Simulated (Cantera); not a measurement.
What does this Cantera script print?

```python
import numpy as np
import cantera as ct

gas_names = """
    C CN CO CO2 C2 CCN CNC C2N2 C2O C3 C3O2 C4 C4N2 C5 N NCO NO NO2 NO3 N2 N2O O O2 O3 Si SiC SiC2 SiN
    SiO SiO2 Si2 Si2C Si2N Si3
""".split()
cond_names = """
    C(gr) Si(cr) Si(L) SiC(b) SiO2(Lqz) SiO2(hqz) SiO2(L) Si2N2O(s) Si3N4(a)
""".split()


def load(file, names, dense=False):
    # The tables refer to 1 bar. Condensed volumes are neglected.
    table = {s.name: s for s in ct.Species.list_from_file(file)}
    out = []
    for n in names:
        d = dict(table[n].input_data)
        d["thermo"] = dict(d["thermo"], **{"reference-pressure": 1e5})
        if dense:
            d["equation-of-state"] = {"model": "constant-volume", "density": "1e6 g/cm^3"}
        out.append(ct.Species.from_dict(d))
    return out


gas = ct.Solution(thermo="ideal-gas", species=load("nasa_gas.yaml", gas_names))
cond = {s.name: ct.Solution(thermo="fixed-stoichiometry", species=[s], name=s.name)
        for s in load("nasa_condensed.yaml", cond_names, dense=True)}
atoms = {
    'SiC': {'Si': 1, 'C': 1},
    'CO2': {'C': 1, 'O': 2},
    'N2': {'N': 2},
}
top_T = {'C(gr)': 4500, 'SiC(b)': 3050, 'Si2N2O(s)': 2100, 'Si3N4(a)': 2400}  # K; cautious upper limits of use, not melting points


def equilibrate(T, P, feed):
    n = {}
    for name, mol in feed.items():
        for a, k in atoms[name].items():
            n[a] = n.get(a, 0.0) + k * mol
    gas.TPX = T, P, n
    mass = sum(n.values()) * gas.mean_molecular_weight
    gas.equilibrate("TP")
    valid = [c for c in cond.values() if c.min_temp <= T <= top_T.get(c.name, c.max_temp)]
    mix = ct.Mixture([(gas, mass / gas.mean_molecular_weight)] + [(c, 0.0) for c in valid])
    mix.T, mix.P = T, P
    mix.equilibrate("TP", solver="vcs", rtol=1e-11, max_steps=5000)
    return mix


results = []
feed = {'SiC': 1, 'CO2': 0.28, 'N2': 40}  # mol
P = 10000  # Pa
for T in [1223, 1373, 1523, 1673, 1823, 1973, 2123]:
    mix = equilibrate(T, P, feed)
    results.append((T, P, feed, dict(zip(mix.species_names, mix.species_moles))))

top = {s: max(r[3][s] / sum(r[3][g] for g in gas_names) for r in results) for s in gas_names}
cols = sorted((s for s in top if top[s] > 0.0001), key=lambda s: -top[s])[:6]
seen = [c for c in cond_names if any(r[3].get(c, 0) > 1e-12 for r in results)]
print("log10 of partial pressures in bar; condensed amounts in mol")
print(f"{'T/K':>10s}" + "".join(f"{s[:9]:>10s}" for s in cols + seen))
for T, P, feed, n in results:
    ng = sum(n[g] for g in gas_names)
    print(f"{T:10.4g}" + "".join(f"{np.log10(max(n[s] / ng * P / 1e5, 1e-99)):10.3f}" for s in cols)
          + "".join(f"{n.get(c, 0):10.4g}" for c in seen))
```

Output:

```
log10 of partial pressures in bar; condensed amounts in mol
       T/K        N2        CO       SiO        Si     C(gr)    SiC(b) Si2N2O(s)
      1223    -1.001    -3.819   -10.171   -17.229      1.22         0       0.5
      1373    -1.001    -3.819    -8.225   -13.229      1.22         0       0.5
      1523    -1.001    -3.819    -6.670   -10.027      1.22         0       0.5
      1673    -1.005    -2.939    -4.824    -7.982         0    0.8154   0.08929
      1823    -1.006    -2.981    -3.499    -6.073         0    0.8561  0.007424
      1973    -1.006    -2.983    -3.469    -5.020         0    0.8576         0
      2123    -1.006    -2.969    -3.516    -4.161         0    0.8421         0
```

Cantera equilibrium calculation (NASA polynomials, part measured and part estimated; ideal gas, pure solids and liquids). N2 is the only nitrogen source here; it is nearly inert below about 1500 K, so the nitride shown seldom forms there in practice. Mutual solubility and eutectic melting of coexisting phases are not modelled. The tables' values for SiN are old estimates; treat these amounts as uncertain.
